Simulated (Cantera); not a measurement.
Feed: 1 mol TiN, 9.2 mol H2, at 1950 K and 750 Torr.

Equilibrium computed with Cantera from the NASA thermochemical tables; the gas is ideal and each condensed phase is pure. Candidate condensed phases: Ti, TiN; 10 gas species. TiN: taken at fixed stoichiometry. Rates play no part.

Base state: H2 0.999, H 0.00115 (mole fractions); condensed: TiN(s).

### Question
What changes in the equilibrium state with this change: temperature from 1950 K to 1875 K?

### Answer
```csv
species,before,after
H2,0.999,0.999
H,0.00115,0.000655
"TiN(s), mol",1.000,1.000
```

### Question
What changes in the equilibrium state with this change: TiN replaced by BN?

### Answer
```json
[
 {"species": "H2", "before": "0.999", "after": "0.998"},
 {"species": "H", "before": "0.00115", "after": "0.00115"},
 {"species": "BH2", "before": "0", "after": "0.000230"},
 {"species": "N2", "before": "3.25e-7", "after": "0.000125"},
 {"species": "BH3", "before": "0", "after": "2.07e-5"},
 {"species": "TiN(s), mol", "before": "1.000", "after": "0"},
 {"species": "BN(s), mol", "before": "0", "after": "0.998"}
]
```
The tables' values for BH2 are old estimates; treat these amounts as uncertain. Gases not in the tables: B2H6 and higher boranes. Further candidate phases: B, BN.
